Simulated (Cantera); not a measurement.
Predominance diagram of Cu at 1202 °C against the partial pressures of O2 and F2 (log10, bar). Cantera with NASA thermochemical tables; ideal gases at 1 bar, condensed phases pure. Candidates: Cu(l), CuF2(l), Cu2O(s). Only these pure phases compete in this equilibrium. 

### Question
Which phase is stable at these pairs, and which metal-bearing vapour leads over it? (-9, -5.6); (-4.2, -10); (-4.2, -1.2); (-0.5, 1); (-4.8, -3.4); (-3.2, -21); (-6.9, -18.8)

### Answer
```json
[
 {"log p(O2)": "-9", "log p(F2)": "-5.6", "phase": "CuF2(l)", "chief vapour": "CuF2", "log p (bar)": "-1.4"},
 {"log p(O2)": "-4.2", "log p(F2)": "-10", "phase": "CuF2(l)", "chief vapour": "CuF2", "log p (bar)": "-1.4"},
 {"log p(O2)": "-4.2", "log p(F2)": "-1.2", "phase": "CuF2(l)", "chief vapour": "CuF2", "log p (bar)": "-1.4"},
 {"log p(O2)": "-0.5", "log p(F2)": "1", "phase": "CuF2(l)", "chief vapour": "CuF2", "log p (bar)": "-1.4"},
 {"log p(O2)": "-4.8", "log p(F2)": "-3.4", "phase": "CuF2(l)", "chief vapour": "CuF2", "log p (bar)": "-1.4"},
 {"log p(O2)": "-3.2", "log p(F2)": "-21", "phase": "Cu2O(s)", "chief vapour": "Cu", "log p (bar)": "-5.5"},
 {"log p(O2)": "-6.9", "log p(F2)": "-18.8", "phase": "Cu(l)", "chief vapour": "CuF", "log p (bar)": "-4.5"}
]
```
